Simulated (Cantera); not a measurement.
Premixed flame

A freely propagating, adiabatic, planar premixed flame of C2H4 : O2 : N2 = 1 : 2.5 : 11.8 (molar parts), equivalence ratio 1.2, unburnt at 450 K and 0.118 atm; mixture-averaged transport, grid criteria slope 0.08 and curve 0.16, no radiation.

Detailed kinetics in Cantera: GRI-Mech 3.0 (53 species, 325 reactions). GRI-Mech 3.0 was tuned for natural gas; its chemistry of ethylene as a main component is partial and can be far from experiment. Burning velocities carry a grid error of a few per cent, more on coarse grids.

```csv
z (mm),T (K),u (m/s),x C2H4,x O2,x C2H,x CH2O,x CO2,x NO
-6.35,450,1.54,0.0653,0.163,<1e-8,<1e-8,<1e-8,<1e-8
-4.23,450,1.54,0.0653,0.163,<1e-8,1.99e-7,7.42e-8,<1e-8
-3.18,451,1.54,0.0652,0.163,<1e-8,2.09e-6,8.88e-7,<1e-8
-2.12,464,1.59,0.0647,0.162,<1e-8,4.09e-5,2.47e-5,<1e-8
-1.06,747,2.62,0.0545,0.140,<1e-8,0.00103,0.00164,3.94e-7
-0.529,1161,4.15,0.0338,0.104,7.64e-8,0.00136,0.00632,1.61e-6
0,1547,5.63,0.0109,0.0634,2.77e-6,0.000620,0.0142,4.75e-6
0.529,1769,6.49,0.00139,0.0359,5.94e-6,0.000182,0.0238,1.04e-5
1.06,1842,6.76,7.59e-5,0.0222,1.55e-6,3.02e-5,0.0335,1.62e-5
2.12,1869,6.83,9.25e-8,0.0134,<1e-8,1.68e-7,0.0479,2.19e-5
4.23,1886,6.86,<1e-8,0.0103,<1e-8,<1e-8,0.0593,2.46e-5
8.47,1901,6.90,<1e-8,0.00935,<1e-8,<1e-8,0.0628,2.67e-5
16.9,1924,6.97,<1e-8,0.00880,<1e-8,<1e-8,0.0635,3.05e-5
```
x: mole fraction of selected species; z is measured from the peak of heat release.

```json
{
  "laminar_burning_velocity": "154 cm/s",
  "thermal_thickness": "2.12 mm",
  "peak x(C2H)": "6.21e-6",
  "peak x(CH2O)": "0.00144",
  "grid_points": "168"
}
```
